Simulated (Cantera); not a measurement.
A Cantera script and what it prints.

```python
import numpy as np
import cantera as ct

gas_names = [...]  # 109 gases of nasa_gas.yaml made of C, Cl, H, Si
cond_names = """
    C(gr) C6H6(L) C7H8(L) C8H18(L),n-octa Si(cr) Si(L) SiC(b)
""".split()


# ... load() reads the species with a 1 bar reference pressure and builds the phases ...
atoms = {
    'CCl4': {'C': 1, 'CL': 4},
    'H2': {'H': 2},
    'Si': {'Si': 1},
}
top_T = {'C(gr)': 4500, 'SiC(b)': 3050}  # K; cautious upper limits of use, not melting points


# ... equilibrate(T, P, feed) seeds the gas with the atoms and calls Mixture.equilibrate('TP', solver="vcs", rtol=1e-11, max_steps=5000) ...
results = []
feed = {'CCl4': 1, 'H2': 0.039, 'Si': 0.027}  # mol
T = 1798.15  # K
P = 170  # Pa
mix = equilibrate(T, P, feed)
results.append((T, P, feed, dict(zip(mix.species_names, mix.species_moles))))
x = sorted(zip(gas.X, gas.species_names), reverse=True)
print(f"T = {T:g} K  P = {P:g} Pa  gas = {mix.phase_moles(0):.4g} mol")
print("   x: " + "  ".join(f"{s} {v:.3e}" for v, s in x if v > 1e-06))
print("   condensed (mol): " + ("  ".join(f"{mix.phase(i).name} {mix.phase_moles(i):.4g}"
      for i in range(1, mix.n_phases) if mix.phase_moles(i) > 1e-12) or "none"))
```

Output:

```
T = 1798.15 K  P = 170 Pa  gas = 3.865 mol
   x: CL 9.570e-01  HCL 2.018e-02  CL2 1.587e-02  SiCL4 5.514e-03  SiCL3 1.111e-03  SiCL2 3.621e-04  C2CL2 2.481e-06  H 1.180e-06
   condensed (mol): C(gr) 1
```

Method: chemical equilibrium by Gibbs-energy minimisation in Cantera with the NASA 1993 tables (ideal gas, pure condensed phases). The tables' values for SiCl3 are old estimates; treat these amounts as uncertain.
